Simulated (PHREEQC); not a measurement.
PHREEQC input (Pitzer model, pitzer.dat):

```
SOLUTION 1
  temp 25
  units mol/kgw
  pH 7 charge
  Na 2
  B 0.078
  Si 2.8e-05
END
```

Output (species under 1e-12 mol/kgw left out):

```
Initial solution 1.

-----------------------------Solution composition------------------------------

	Elements           Molality       Moles

	B                 7.800e-02   7.800e-02
	Na                2.000e+00   2.000e+00
	Si                2.800e-05   2.800e-05

----------------------------Description of solution----------------------------

                                       pH  =  14.183      Charge balance
                                       pe  =   4.000
    Specific Conductance (µS/cm,  25°C)  = 254715
                        Density (g/cm³)  =   1.08260
                               Volume (L)  =   1.00205
                        Activity of water  =   0.930
                 Ionic strength (mol/kgw)  =   2.000e+00
                       Mass of water (kg)  =   1.000e+00
                 Total alkalinity (eq/kg)  =   2.000e+00
                       Temperature (°C)  =  25.00
                  Electrical balance (eq)  =   2.073e-12
 Percent error, 100*(Cat-|An|)/(Cat+|An|)  =   0.00
                               Iterations  =  25
                         Gamma iterations  =   5
                      Osmotic coefficient  =   1.00530
                         Density of water  =   0.99704
                                  Total H  = 1.132464e+02
                                  Total O  = 5.774027e+01

----------------------------Distribution of species----------------------------

                                                    MacInnes  MacInnes
                                MacInnes       Log       Log       Log    mole V
   Species          Molality    Activity  Molality  Activity     Gamma  cm³/mol

   OH-             1.922e+00   1.436e+00     0.284     0.157    -0.127     -0.62
   H2O             5.551e+01   9.301e-01     1.744    -0.031     0.000     18.07
B             7.800e-02
   B(OH)4-         7.800e-02   3.150e-02    -1.108    -1.502    -0.394     (0)
   B(OH)3          5.674e-07   3.849e-07    -6.246    -6.415    -0.169     39.23
   B4O5(OH)4-2     5.125e-12   4.662e-14   -11.290   -13.331    -2.041     (0)
   B3O3(OH)4-      1.765e-12   2.981e-13   -11.753   -12.526    -0.772     (0)
Na            2.000e+00
   Na+             2.000e+00   1.296e+00     0.301     0.113    -0.188      0.14
Si            2.800e-05
   H2SiO4-2        2.788e-05   5.367e-07    -4.555    -6.270    -1.716     (0)
   H3SiO4-         1.211e-07   5.173e-08    -6.917    -7.286    -0.369     29.28
   H4SiO4          1.834e-12   2.300e-12   -11.737   -11.638     0.098     52.08

------------------------------Saturation indices-------------------------------

  Phase               SI** log IAP   log K(298 K,   1 atm)

  Borax            -9.69      2.78   12.46  Na2(B4O5(OH)4):8H2O
  Boric_acid,s     -6.38     -6.41   -0.03  B(OH)3
  Chalcedony       -8.03    -11.58   -3.55  SiO2
  H2O(g)           -1.53     -0.03    1.50  H2O
  NaB5O8:5H2O     -23.61    -17.71    5.89  NaB5O8:5H2O
  NaBO2:4H2O       -1.78      7.79    9.57  NaBO2:4H2O
  Quartz           -7.60    -11.58   -3.98  SiO2
  SiO2(a)          -8.91    -11.58   -2.66  SiO2

**For a gas, SI = log10(fugacity). Fugacity = pressure * phi / 1 atm.
  For ideal gases, phi = 1.
```

No solid was allowed to form. Species that the database lacks are ignored. In brines, pH and single-ion activities rest on the MacInnes convention. Rows of some solids may be left out of the saturation table. The pe isn't typed and stays at its default of 4, so the indices of metals, sulfur and redox gases mean little.
